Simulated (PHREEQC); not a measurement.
A solution holds 0.0045 mol K2CO3, 9.3e-07 mol H4SiO4 and 0.0036 mol KH2PO4 per kg of water, at 62 °C. Closed to the air; pH follows from the charge balance.

The numbers come from PHREEQC with the ion-association model, wateq4f.dat.

Each row changes one thing in this solution. Precipitation was switched off in this run.

```json
[
 {"case": "as made", "pH": "9.24", "ionic strength (mol/kgw)": "0.0168", "HCO3- (mol/kgw)": "0.00379", "CO3-2 (mol/kgw)": "0.000706", "CO2 (mol/kgw)": "3.76e-6", "H4SiO4 (mol/kgw)": "5.11e-7", "SI of Quartz (SiO2)": "-2.79"},
 {"case": "temperature from 62 to 65 °C", "pH": "9.21", "ionic strength (mol/kgw)": "0.0168", "HCO3- (mol/kgw)": "0.00381", "CO3-2 (mol/kgw)": "0.000684", "CO2 (mol/kgw)": "4.02e-6", "H4SiO4 (mol/kgw)": "5.08e-7", "SI of Quartz (SiO2)": "-2.83"},
 {"case": "0.0039 mol/kgw NH4Cl added", "pH": "7.97", "ionic strength (mol/kgw)": "0.0185", "HCO3- (mol/kgw)": "0.00438", "CO3-2 (mol/kgw)": "4.44e-5", "CO2 (mol/kgw)": "___", "H4SiO4 (mol/kgw)": "8.91e-7", "SI of Quartz (SiO2)": "-2.55"},
 {"case": "KH2PO4 replaced by K3PO4 at the same molality", "pH": "10.54", "ionic strength (mol/kgw)": "___", "HCO3- (mol/kgw)": "0.000887", "CO3-2 (mol/kgw)": "0.00361", "CO2 (mol/kgw)": "4.25e-8", "H4SiO4 (mol/kgw)": "5.03e-8", "SI of Quartz (SiO2)": "-3.80"},
 {"case": "diluted 2-fold with water", "pH": "9.18", "ionic strength (mol/kgw)": "___", "HCO3- (mol/kgw)": "0.00196", "CO3-2 (mol/kgw)": "0.000288", "CO2 (mol/kgw)": "2.31e-6", "H4SiO4 (mol/kgw)": "2.75e-7", "SI of Quartz (SiO2)": "-3.06"},
 {"case": "KH2PO4 replaced by KBr at the same molality", "pH": "10.17", "ionic strength (mol/kgw)": "0.0154", "HCO3- (mol/kgw)": "0.00175", "CO3-2 (mol/kgw)": "0.00275", "CO2 (mol/kgw)": "2.04e-7", "H4SiO4 (mol/kgw)": "1.15e-7", "SI of Quartz (SiO2)": "-3.44"},
 {"case": "diluted 10-fold with water", "pH": "8.83", "ionic strength (mol/kgw)": "0.00164", "HCO3- (mol/kgw)": "0.000425", "CO3-2 (mol/kgw)": "2.40e-5", "CO2 (mol/kgw)": "1.18e-6", "H4SiO4 (mol/kgw)": "7.20e-8", "SI of Quartz (SiO2)": "-3.65"}
]
```

Q: Some entries are withheld; supply them.

A: 
- 0.0039 mol/kgw NH4Cl added, CO2 (mol/kgw): 8.05e-5
- KH2PO4 replaced by K3PO4 at the same molality, ionic strength (mol/kgw): 0.0273
- diluted 2-fold with water, ionic strength (mol/kgw): 0.00835

H3PO4, which wateq4f.dat lacks, is added to it with the constant of phreeqc.dat. At this temperature some constants are extrapolated from 25 °C, and those without enthalpy data are left unchanged.
